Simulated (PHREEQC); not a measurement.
Predominance of Fe at 25 °C: total Fe 1e-06 mol/kgw, Br 0.00095, in an inert sodium salt; pH is set by adding NaOH or an inert acid, and the ionic strength runs from 0.0039 to 0.14 mol/kgw over the map. No CO2 enters from the air. The second axis is pe, inside the stability field of water, with full redox equilibrium. The run lets Goethite, Magnetite precipitate or redissolve, and no other solid.  Each point names the form that holds most of the Fe.

Equilibrium calculation in PHREEQC: ion-association model, wateq4f.dat.

Question: Which form predominates at each of these points? (1) pH 6, pe -4 (Eh -0.24 V); (2) pH 2, pe 3.5 (Eh 0.21 V); (3) pH 7, pe 6.5 (Eh 0.38 V); (4) pH 11, pe -7 (Eh -0.41 V); (5) pH 10, pe -7 (Eh -0.41 V).

Answer: (1) Fe+2; (2) Fe+2; (3) Goethite (solid); (4) Magnetite (solid); (5) Magnetite (solid).

Phases and species missing from the database can't appear, and slow reactions may keep a real system off this map.  Solid Fe(OH)2 and iron metal are not in the database. Bromine and chlorine redox is not in the database.
